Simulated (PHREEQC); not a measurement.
1.6 g of hydrous ferric oxide (600 m²/g; 0.2 weak and 0.005 strong sites per Fe, Dzombak-Morel constants, diffuse double layer) in 1 kg of water with 0.05 mol/kgw of an inert sodium salt and 3.6e-05 mol/kgw NaAsO2, at 25 °C; the pH is set by adding NaOH or the inert anion's acid. The system is closed to oxygen. The system is closed to CO2. Precipitation was switched off in this run.

The series has 17 steps of pH, from 4 to 12.

All values are PHREEQC results (ion-association model, wateq4f.dat), not measurements.

**Question.** Near which pH is half of the As sorbed, and on which side is more sorbed?

**Answer.** Near pH 11.6, with more sorbed at lower pH.
